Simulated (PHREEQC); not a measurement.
Part of a PHREEQC output (ion-association model, wateq4f.dat) (species under 1e-09 mol/kgw left out):

```
Initial solution 1.

-----------------------------Solution composition------------------------------

	Elements           Molality       Moles

	Cs                5.800e-05   5.800e-05
	F                 1.406e-02   1.406e-02
	Si                1.300e-04   1.300e-04

----------------------------Description of solution----------------------------

                                       pH  =   2.522      Charge balance
                                       pe  =   4.000
                        Activity of water  =   1.000
                 Ionic strength (mol/kgw)  =   3.371e-03
                       Mass of water (kg)  =   1.000e+00
                 Total alkalinity (eq/kg)  =  -1.400e-02
                       Temperature (°C)  =  10.00
                  Electrical balance (eq)  =   8.674e-19
 Percent error, 100*(Cat-|An|)/(Cat+|An|)  =   0.00
                               Iterations  =  14
                                  Total H  = 1.110259e+02
                                  Total O  = 5.550622e+01

----------------------------Distribution of species----------------------------

                                               Log       Log       Log    mole V
   Species          Molality    Activity  Molality  Activity     Gamma  cm³/mol

   H+              3.183e-03   3.007e-03    -2.497    -2.522    -0.025      0.00
   H2O             5.551e+01   9.997e-01     1.744    -0.000     0.000     18.02
Cs            5.800e-05
   Cs+             5.800e-05   5.453e-05    -4.237    -4.263    -0.027     (0)
F             1.406e-02
   HF              9.425e-03   9.432e-03    -2.026    -2.025     0.000     (0)
   F-              2.891e-03   2.716e-03    -2.539    -2.566    -0.027     (0)
   H2F2            3.906e-04   3.909e-04    -3.408    -3.408     0.000     (0)
   SiF6-2          1.300e-04   1.019e-04    -3.886    -3.992    -0.106     (0)
   HF2-            9.045e-05   8.497e-05    -4.044    -4.071    -0.027     (0)
Si            1.300e-04
   SiF6-2          1.300e-04   1.019e-04    -3.886    -3.992    -0.106     (0)

------------------------------Saturation indices-------------------------------

  Phase               SI** log IAP   log K(283 K,   1 atm)

  Chalcedony       -5.58     -9.32   -3.73  SiO2
  Cristobalite     -5.52     -9.32   -3.80  SiO2
  H2(g)           -13.04    -16.13   -3.08  H2
  H2O(g)           -1.92     -0.00    1.92  H2O
  O2(g)           -62.46    -65.23   -2.77  O2
  Quartz           -5.11     -9.32   -4.21  SiO2
  Silicagel        -6.13     -9.32   -3.19  SiO2
  SiO2(a)          -6.48     -9.32   -2.84  SiO2

**For a gas, SI = log10(fugacity). Fugacity = pressure * phi / 1 atm.
  For ideal gases, phi = 1.
```

What share of the F does its main species hold, and what mean charge does dissolved F carry?

HF holds 67 % of the F; over all its species the charge per F is -0.23.

Precipitation was switched off in this run. wateq4f.dat counts part of the HF as a dimer, H2F2, which phreeqc.dat doesn't know; its constant is uncertain. Away from 25 °C the constants follow the database's enthalpies or fits; those with neither stay at their 25 °C values. SiF6-2 is the database's only silicon fluoride. Rows of some solids may be left out of the saturation table. The pe isn't typed and stays at its default of 4, so the indices of metals, sulfur and redox gases mean little. Solids whose constants lack an enthalpy keep their 25 °C log K in the table.
